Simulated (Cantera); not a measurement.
Cantera run:

```python
import numpy as np
import cantera as ct

gas_names = """
    O2 N2
""".split()
cond_names = """
    AL(L) ALN(s) AL2O3(a)
""".split()


# ... load() reads the species with a 1 bar reference pressure and builds the phases ...
species = {s.name: s for s in load("nasa_gas.yaml", gas_names) + load("nasa_condensed.yaml", cond_names)}
T = 1300
g = {n: (s.thermo.h(T) - T * s.thermo.s(T)) / (ct.gas_constant * T * np.log(10)) for n, s in species.items()}
valid = cond_names  # the entries whose range holds T


def stable(la, lb):
    # potentials (over RT ln 10) of the two non-metals from log10 p(O2) and log10 p(N2) in bar
    mu = {}
    mu["O"] = (g["O2"] + la) / 2
    mu["N"] = (g["N2"] + lb) / 2
    cost = {}
    for n in valid:
        c = species[n].composition
        cost[n] = (g[n] - sum(c.get(e, 0) * m for e, m in mu.items())) / c["Al"]
    return min(cost, key=cost.get)


results = []
for lb in [0, -0.9, -1.9, -2.8, -3.7, -4.6, -5.6, -6.5, -7.4, -8.4, -9.3, -10.2, -11.1, -12.1, -13]:
    row = [stable(la, lb) for la in [-27, -24.9, -22.8, -20.8, -18.7, -16.6, -14.5, -12.5, -10.4, -8.3, -6.2, -4.2, -2.1, 0]]
    results.append(row)
    print(f"{lb:6.1f}  " + " ".join(f"{valid.index(n):x}" for n in row))
print("key: " + ", ".join(f"{i:x} {n}" for i, n in enumerate(valid)))
```

Result:

```
   0.0  1 1 2 2 2 2 2 2 2 2 2 2 2 2
  -0.9  1 2 2 2 2 2 2 2 2 2 2 2 2 2
  -1.9  1 2 2 2 2 2 2 2 2 2 2 2 2 2
  -2.8  1 2 2 2 2 2 2 2 2 2 2 2 2 2
  -3.7  1 2 2 2 2 2 2 2 2 2 2 2 2 2
  -4.6  2 2 2 2 2 2 2 2 2 2 2 2 2 2
  -5.6  2 2 2 2 2 2 2 2 2 2 2 2 2 2
  -6.5  2 2 2 2 2 2 2 2 2 2 2 2 2 2
  -7.4  2 2 2 2 2 2 2 2 2 2 2 2 2 2
  -8.4  2 2 2 2 2 2 2 2 2 2 2 2 2 2
  -9.3  2 2 2 2 2 2 2 2 2 2 2 2 2 2
 -10.2  2 2 2 2 2 2 2 2 2 2 2 2 2 2
 -11.1  2 2 2 2 2 2 2 2 2 2 2 2 2 2
 -12.1  2 2 2 2 2 2 2 2 2 2 2 2 2 2
 -13.0  2 2 2 2 2 2 2 2 2 2 2 2 2 2
key: 0 AL(L), 1 ALN(s), 2 AL2O3(a)
```

Standard-state values (1 bar) from the NASA 1993 polynomials, evaluated with Cantera.
